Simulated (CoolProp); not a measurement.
The fluid at 298.15 K and 0.0246 MPa is throttled through a valve to 0.0124 MPa with no heat exchange. The same conditions are run with several fluids, on thermodynamics alone (safety and materials aside).

Computed with CoolProp (reference Helmholtz-energy equation of state of each fluid (acetone: Lemmon 2006; methane: Setzmann 1991; hydrogen chloride: Thol 2018; R115: Lemmon 2016; CHF3 (R23): Penoncello 2003)).

```csv
fluid,temperature change (K),final density (kg/m³)
acetone,(withheld),(withheld)
methane,(withheld),0.0803
hydrogen chloride,-0.2,(withheld)
R115,-0.2,0.775
CHF3 (R23),-0.2,0.351
```

Q: Complete the blanks.

A: 
- acetone, temperature change (K): -1.8
- acetone, final density (kg/m³): 0.295
- methane, temperature change (K): -0.1
- hydrogen chloride, final density (kg/m³): 0.183
